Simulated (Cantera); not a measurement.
Input (Python, Cantera) and output of one run.

```python
import numpy as np
import cantera as ct

gas_names = [...]  # 91 gases of nasa_gas.yaml made of C, Cl, H
cond_names = """
    C(gr) C6H6(L) C7H8(L) C8H18(L),n-octa
""".split()


# ... load() reads the species with a 1 bar reference pressure and builds the phases ...
atoms = {
    'CCl4': {'C': 1, 'CL': 4},
    'H2': {'H': 2},
}
top_T = {'C(gr)': 4500}  # K; cautious upper limits of use, not melting points


# ... equilibrate(T, P, feed) seeds the gas with the atoms and calls Mixture.equilibrate('TP', solver="vcs", rtol=1e-11, max_steps=5000) ...
results = []
feed = {'CCl4': 1, 'H2': 0.57}  # mol
T = 2448  # K
P = 3400  # Pa
mix = equilibrate(T, P, feed)
results.append((T, P, feed, dict(zip(mix.species_names, mix.species_moles))))
print(gas.report(threshold=1e-05))
for i in range(1, mix.n_phases):
    print(f"{mix.phase(i).name:16s} {mix.phase_moles(i):12.5e} mol")
```

Result:

```
       temperature   2448 K
          pressure   3400 Pa
           density   0.0059568 kg/m^3
  mean mol. weight   35.66 kg/kmol
   phase of matter   gas

                          1 kg             1 kmol
                     ---------------   ---------------
          enthalpy        3.2381e+06        1.1547e+08  J
   internal energy        2.6673e+06        9.5116e+07  J
           entropy            7202.4        2.5684e+05  J/K
    Gibbs function       -1.4393e+07       -5.1326e+08  J
 heat capacity c_p            715.18             25503  J/K
 heat capacity c_v            482.02             17189  J/K

                      mass frac. Y      mole frac. X     chem. pot. / RT
                     ---------------   ---------------   ---------------
             C2CL2        3.4261e-05        1.2871e-05            -48.27
             C2HCL        4.3088e-05        2.5405e-05           -42.619
                CL           0.71038           0.71458           -20.921
               CL2         0.0038278         0.0019252           -41.841
                 H        9.1432e-05         0.0032346            -15.27
               HCL           0.28555            0.2793           -36.191
                H2        5.0746e-05        0.00089762            -30.54
     [  +84 minor]         2.106e-05        2.2547e-05

C(gr)             9.99510e-01 mol
```

Method: chemical equilibrium by Gibbs-energy minimisation in Cantera with the NASA 1993 tables (ideal gas, pure condensed phases).
